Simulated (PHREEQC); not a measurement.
PHREEQC input (ion-association model, phreeqc.dat):

```
SOLUTION 1
  temp 20
  pressure 50
  units mol/kgw
  pH 7 charge
  Na 1.11563
  Si 1.5e-05
  F 9e-05
  C(4) 0.0078
END
```

Output (species under 1e-08 mol/kgw left out):

```
Initial solution 1.

-----------------------------Solution composition------------------------------

	Elements           Molality       Moles

	C(4)              7.800e-03   7.800e-03
	F                 9.000e-05   9.000e-05
	Na                1.116e+00   1.116e+00
	Si                1.500e-05   1.500e-05

----------------------------Description of solution----------------------------

                                       pH  =  13.964      Charge balance
                                       pe  =   4.000
    Specific Conductance (µS/cm,  20°C)  = 151040
                        Density (g/cm³)  =   1.04788
                               Volume (L)  =   0.99708
                        Activity of water  =   0.962
                 Ionic strength (mol/kgw)  =   1.112e+00
                       Mass of water (kg)  =   1.000e+00
                 Total alkalinity (eq/kg)  =   1.116e+00
                       Total CO2 (mol/kg)  =   7.800e-03
                       Temperature (°C)  =  20.00
                           Pressure (atm)  = 50.00
                  Electrical balance (eq)  =  -3.109e-15
 Percent error, 100*(Cat-|An|)/(Cat+|An|)  =  -0.00
                               Iterations  =  12
                                  Total H  = 1.121124e+02
                                  Total O  = 5.662959e+01

----------------------------Distribution of species----------------------------

                                               Log       Log       Log    mole V
   Species          Molality    Activity  Molality  Activity     Gamma  cm³/mol

   OH-             1.100e+00   6.317e-01     0.041    -0.199    -0.241     -1.95
   H2O             5.551e+01   9.623e-01     1.744    -0.017     0.000     18.01
C(4)          7.800e-03
   NaCO3-          5.640e-03   4.578e-03    -2.249    -2.339    -0.091      4.99
   CO3-2           2.160e-03   3.906e-04    -2.666    -3.408    -0.743     -0.79
   HCO3-           1.457e-07   9.500e-08    -6.837    -7.022    -0.186     27.95
   NaHCO3          3.695e-08   4.773e-08    -7.432    -7.321     0.111      1.80
F             9.000e-05
   F-              7.454e-05   4.281e-05    -4.128    -4.368    -0.241     -0.34
   NaF             1.546e-05   1.997e-05    -4.811    -4.700     0.111      7.22
Na            1.116e+00
   Na+             1.110e+00   8.236e-01     0.045    -0.084    -0.130     -0.31
   NaCO3-          5.640e-03   4.578e-03    -2.249    -2.339    -0.091      4.99
   NaF             1.546e-05   1.997e-05    -4.811    -4.700     0.111      7.22
   NaHCO3          3.695e-08   4.773e-08    -7.432    -7.321     0.111      1.80
Si            1.500e-05
   H2SiO4-2        1.410e-05   2.551e-06    -4.851    -5.593    -0.743     (0)
   H3SiO4-         8.981e-07   5.370e-07    -6.047    -6.270    -0.223     28.88

------------------------------Saturation indices-------------------------------

  Phase               SI** log IAP   log K(293 K,  50 atm)

  Chalcedony       -6.71    -10.31   -3.60  SiO2
  CO2(g)          -13.17    -14.61   -1.44  CO2
  H2(g)           -35.97    -39.08   -3.11  H2
  H2O(g)           -1.63     -0.02    1.62  H2O
  O2(g)           -13.06    -15.94   -2.88  O2
  Quartz           -6.26    -10.31   -4.05  SiO2
  SiO2(a)          -7.54    -10.31   -2.77  SiO2

**For a gas, SI = log10(fugacity). Fugacity = pressure * phi / 1 atm.
  For ideal gases, phi = 1.
```

No solid was allowed to form. The ionic strength is past about 0.7 mol/kgw, beyond the range of this activity model, so the values are rough. Under pressure, the constants of complexes without a molar volume in the database are unreliable. SiF6-2 is the database's only silicon fluoride. Rows of some solids may be left out of the saturation table. The pe isn't typed and stays at its default of 4, so the indices of metals, sulfur and redox gases mean little. Solids without a molar volume get a wrong pressure term in the table.
